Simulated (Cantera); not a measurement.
Input (Python, Cantera) and output of one run.

```python
import numpy as np
import cantera as ct

gas_names = """
    F FO FO2 F2 F2O FS2F,fluorodisu O O2 O3 S SF SF2 SF3 SF4 SF5 SF6 SO SOF2 SO2 SO2F2 SO3 S2
    S2F2,thiothiony S2O S8
""".split()
cond_names = """
    S(cr1) S(cr2) S(L)
""".split()


# ... load() reads the species with a 1 bar reference pressure and builds the phases ...
atoms = {
    'SF6': {'S': 1, 'F': 6},
    'SO2': {'S': 1, 'O': 2},
}
top_T = {}  # K; cautious upper limits of use, not melting points


# ... equilibrate(T, P, feed) seeds the gas with the atoms and calls Mixture.equilibrate('TP', solver="vcs", rtol=1e-11, max_steps=5000) ...
results = []
feed = {'SF6': 1, 'SO2': 0.0048}  # mol
T = 1273.15  # K
P = 11000  # Pa
mix = equilibrate(T, P, feed)
results.append((T, P, feed, dict(zip(mix.species_names, mix.species_moles))))
x = sorted(zip(gas.X, gas.species_names), reverse=True)
print(f"T = {T:g} K  P = {P:g} Pa  gas = {mix.phase_moles(0):.4g} mol")
print("   x: " + "  ".join(f"{s} {v:.3e}" for v, s in x if v > 1e-06))
print("   condensed (mol): " + ("  ".join(f"{mix.phase(i).name} {mix.phase_moles(i):.4g}"
      for i in range(1, mix.n_phases) if mix.phase_moles(i) > 1e-12) or "none"))
```

It prints:

```
T = 1273.15 K  P = 11000 Pa  gas = 1.015 mol
   x: SF6 9.749e-01  F 1.021e-02  SF4 9.902e-03  SO2F2 4.438e-03  SOF2 2.248e-04  O2 1.765e-04  SF5 1.320e-04  F2 1.666e-05  SF3 5.029e-06
   condensed (mol): none
```

Cantera equilibrium calculation (NASA polynomials, part measured and part estimated; ideal gas, pure solids and liquids). The tables' values for SOF2, SF5 are old estimates; treat these amounts as uncertain.
